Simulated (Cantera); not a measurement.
Feed: 1 mol CH2F2, 0.024 mol CH4, 2.9 mol H2, held at 1802 °C and 90.0 Torr.

Equilibrium computed with Cantera from the NASA thermochemical tables; the gas is ideal and each condensed phase is pure. Candidate condensed phases: C, C6H6, C7H8, C8H18; 95 gas species. Rates play no part.

Base state: H2 0.590, HF 0.403, H 0.00591, C2H2 (acetylene) 0.000732, CH4 1.47e-5 (mole fractions); condensed: C(graphite).

Problem. What changes in the equilibrium state with this change: CH2F2 replaced by CHF3?

Solution. 
```
species             before     after
----------------  --------  --------
HF                   0.403     0.605
H2                   0.590     0.390
H                  0.00591   0.00480
CH4                1.47e-5   6.39e-6
C2H2 (acetylene)  0.000732  0.000484
C(graphite), mol      1.02      1.02
```

Problem. What changes in the equilibrium state with this change: temperature from 1802 °C to 2527 °C?

Solution. 
```
species             before     after
----------------  --------  --------
H2                   0.590     0.453
HF                   0.403     0.371
H                  0.00591     0.159
C2H2 (acetylene)  0.000732    0.0151
C3                 1.37e-9  0.000263
C                  1.20e-9   5.49e-5
C2                   <1e-9   2.57e-5
C(graphite), mol      1.02     0.844
```
